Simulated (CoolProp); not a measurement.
A single-stage vapour-compression cycle with the fluid: evaporating at 254.15 K (dew point), condensing at 304.15 K (bubble point), superheat 5 K, subcooling 5 K, compressor efficiency 0.75, no pressure losses. The same conditions are run with several fluids, on thermodynamics alone (safety and materials aside).

Computed with CoolProp (reference Helmholtz-energy equation of state of each fluid (hydrogen chloride: Thol 2018; R1234yf: Lemmon 2022; CH3F (R41): Lemmon 2006; R21: Platzer 1990; R1132(E): Akasaka 2024; R245fa: Akasaka 2015)). The equations of Platzer and Polt are older, rougher fits.

| fluid | cooling COP | pressure ratio | discharge temperature (K) | refrigerating effect (kJ/kg) | volumetric capacity (kJ/m³) |
|---|---|---|---|---|---|
| hydrogen chloride | 2.66 | 3.55 | 393.5 | 265 | 8160 |
| R1234yf | 3.02 | 5.13 | 315.6 | 120 | 1060 |
| CH3F (R41) | 2.61 | 3.74 | 368.1 | 272 | 6140 |
| R21 | 3.33 | 7.44 | 366.8 | 211 | 305 |
| R1132(E) | 3.00 | 4.48 | 343.9 | 199 | 2790 |
| R245fa | 3.24 | 8.91 | 321.5 | 161 | 210 |
